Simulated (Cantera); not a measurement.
Input (Python, Cantera):

```python
import numpy as np
import cantera as ct

gas = ct.Solution("gri30.yaml")
gas.TPX = 1598, 510000, {'C2H6': 0.019, 'O2': 0.004, 'N2': 1}
reactor = ct.IdealGasConstPressureReactor(gas, energy="off", clone=False)
net = ct.ReactorNet([reactor])
net.rtol, net.atol = 1e-08, 1e-18
show = ['C2H6', 'O2', 'N2O', 'O', 'C2H2', 'H2O', 'NO']
times = np.geomspace(5e-05, 1, 12)

steps = ct.SolutionArray(gas, extra=["t"])
rows = []
print(f"{'t/s':>10s}{'T/K':>9s}{'P/Pa':>11s}" + "".join(f"{s:>11s}" for s in show))
for t in times:
    while net.time < t:
        t_next = net.step()
        steps.append(gas.state, t=t_next)
    rows.append([np.interp(t, steps.t, y) for y in (steps.T, steps.P, *steps(*show).X.T)])
    print(f"{t:10.3e}{rows[-1][0]:9.1f}{rows[-1][1]:11.4g}" + "".join(f"{x:11.3e}" for x in rows[-1][2:]))
rate = np.gradient(steps.T, steps.t)
print("integrator steps:", len(steps.t))
if steps.T.max() > steps.T[0] + 200:
    print(f"time of steepest temperature rise: {steps.t[rate.argmax()]:.4e} s")
gas.TPX = 1598, 510000, {'C2H6': 0.019, 'O2': 0.004, 'N2': 1}
gas.equilibrate("TP")
print(f"equilibrium (TP): T = {gas.T:.1f} K  " + "  ".join(f"{s} {gas[s].X[0]:.3e}" for s in show))
```

Output:

```
       t/s      T/K       P/Pa       C2H6         O2        N2O          O       C2H2        H2O         NO
 5.000e-05   1598.0    5.1e+05  5.604e-03  3.099e-03  2.129e-09  8.078e-07  1.393e-03  7.149e-04  1.016e-08
 1.230e-04   1598.0    5.1e+05  8.239e-04  1.966e-03  4.714e-09  4.435e-07  5.058e-03  1.469e-03  2.451e-08
 3.027e-04   1598.0    5.1e+05  8.908e-05  1.100e-03  5.793e-09  9.350e-08  8.897e-03  2.040e-03  3.302e-08
 7.447e-04   1598.0    5.1e+05  2.854e-05  6.135e-04  5.062e-09  2.292e-08  1.143e-02  2.406e-03  3.272e-08
 1.832e-03   1598.0    5.1e+05  1.166e-05  3.221e-04  3.132e-09  6.062e-09  1.269e-02  2.659e-03  2.986e-08
 4.508e-03   1598.0    5.1e+05  5.483e-06  1.388e-04  1.145e-09  1.615e-09  1.306e-02  2.832e-03  2.626e-08
 1.109e-02   1598.0    5.1e+05  3.237e-06  3.489e-05  1.969e-10  3.050e-10  1.312e-02  2.927e-03  2.189e-08
 2.729e-02   1598.0    5.1e+05  2.463e-06  2.084e-06  1.026e-11  1.689e-11  1.321e-02  2.941e-03  1.590e-08
 6.714e-02   1598.0    5.1e+05  1.941e-06  2.359e-09  9.900e-14  3.263e-13  1.342e-02  2.900e-03  7.759e-09
 1.652e-01   1598.0    5.1e+05  1.254e-06  1.319e-14  7.494e-14  2.876e-13  1.375e-02  2.802e-03  1.496e-09
 4.064e-01   1598.0    5.1e+05  6.555e-07  1.052e-14  6.644e-14  2.578e-13  1.408e-02  2.590e-03  1.711e-10
 1.000e+00   1598.0    5.1e+05  3.643e-07  6.842e-15  5.364e-14  2.107e-13  1.414e-02  2.141e-03  1.242e-10
integrator steps: 1727
equilibrium (TP): T = 1598.0 K  C2H6 3.837e-08  O2 4.728e-24  N2O 1.452e-18  O 1.372e-17  C2H2 2.058e-03  H2O 2.905e-08  NO 9.925e-15
```

Model: GRI-Mech 3.0 (53 species, 325 reactions), integrated in Cantera. GRI-Mech 3.0 stops at C3 and has no aromatics, soot or wall deposition, so with more carbon than oxygen in the feed, carbon stays in small species such as C2H2 where larger ones or solid carbon would form.
